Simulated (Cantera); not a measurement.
Formation from one mole of O₂

Standard-state values (1 bar) from the NASA 1993 polynomials, evaluated with Cantera. Values are per mole of reaction as written; species without (g) are pure solids or liquids, kept so even where they would boil at 1 bar. VO: taken at fixed stoichiometry.

Ta + O₂(g) ⇌ TaO₂(g)

| T (K) | ΔH° (kJ) | ΔS° (J/K) | ΔG° (kJ) | log10 K |
|---|---|---|---|---|
| 1048 | -206.3 | 24.2 | -231.6 | 11.54 |
| 1148 | -207.0 | 23.5 | -234.0 | 10.65 |
| 1248 | -207.8 | 22.9 | -236.3 | 9.89 |
| 1348 | -208.6 | 22.2 | -238.5 | 9.24 |
| 1448 | -209.4 | 21.6 | -240.7 | 8.68 |
| 1548 | -210.3 | 21.0 | -242.9 | 8.20 |
| 1648 | -211.2 | 20.5 | -245.0 | 7.76 |

1.143 Ti + O₂(g) ⇌ 0.2857 Ti₄O₇

| T (K) | ΔH° (kJ) | ΔS° (J/K) | ΔG° (kJ) | log10 K | condensed phases |
|---|---|---|---|---|---|
| 1048 | -964.2 | -170.3 | -785.7 | 39.16 | Ti(α), Ti₄O₇(s) |
| 1148 | -963.7 | -169.9 | -768.7 | 34.98 | Ti(α), Ti₄O₇(s) |
| 1248 | -966.4 | -172.3 | -751.4 | 31.45 | Ti(β), Ti₄O₇(s) |
| 1348 | -964.8 | -171.0 | -734.3 | 28.45 | Ti(β), Ti₄O₇(s) |
| 1448 | -963.2 | -169.9 | -717.2 | 25.87 | Ti(β), Ti₄O₇(s) |
| 1548 | -961.8 | -168.9 | -700.3 | 23.63 | Ti(β), Ti₄O₇(s) |
| 1648 | -960.6 | -168.2 | -683.4 | 21.66 | Ti(β), Ti₄O₇(s) |

2 V + O₂(g) ⇌ 2 VO

```json
[
 {"T (K)": "1048", "ΔH° (kJ)": "-847.9", "ΔS° (J/K)": "-160.4", "ΔG° (kJ)": "-679.8", "log10 K": "33.88"},
 {"T (K)": "1148", "ΔH° (kJ)": "-845.2", "ΔS° (J/K)": "-158.0", "ΔG° (kJ)": "-663.9", "log10 K": "30.21"},
 {"T (K)": "1248", "ΔH° (kJ)": "-842.4", "ΔS° (J/K)": "-155.6", "ΔG° (kJ)": "-648.2", "log10 K": "27.13"},
 {"T (K)": "1348", "ΔH° (kJ)": "-839.5", "ΔS° (J/K)": "-153.4", "ΔG° (kJ)": "-632.8", "log10 K": "24.52"},
 {"T (K)": "1448", "ΔH° (kJ)": "-836.5", "ΔS° (J/K)": "-151.2", "ΔG° (kJ)": "-617.5", "log10 K": "22.28"},
 {"T (K)": "1548", "ΔH° (kJ)": "-833.5", "ΔS° (J/K)": "-149.2", "ΔG° (kJ)": "-602.5", "log10 K": "20.33"},
 {"T (K)": "1648", "ΔH° (kJ)": "-830.3", "ΔS° (J/K)": "-147.2", "ΔG° (kJ)": "-587.7", "log10 K": "18.63"}
]
```

Zr + O₂(g) ⇌ ZrO₂(g)

```
T (K)  ΔH° (kJ)  ΔS° (J/K)  ΔG° (kJ)  log10 K  condensed phases
-----  --------  ---------  --------  -------  ----------------
1048     -291.7       20.8    -313.5    15.62             Zr(α)
1148     -296.7       16.3    -315.5    14.35             Zr(β)
1248     -297.5       15.7    -317.1    13.27             Zr(β)
1348     -298.2       15.1    -318.6    12.35             Zr(β)
1448     -299.1       14.5    -320.1    11.55             Zr(β)
1548     -300.0       13.9    -321.5    10.85             Zr(β)
1648     -301.0       13.3    -322.9    10.23             Zr(β)
```
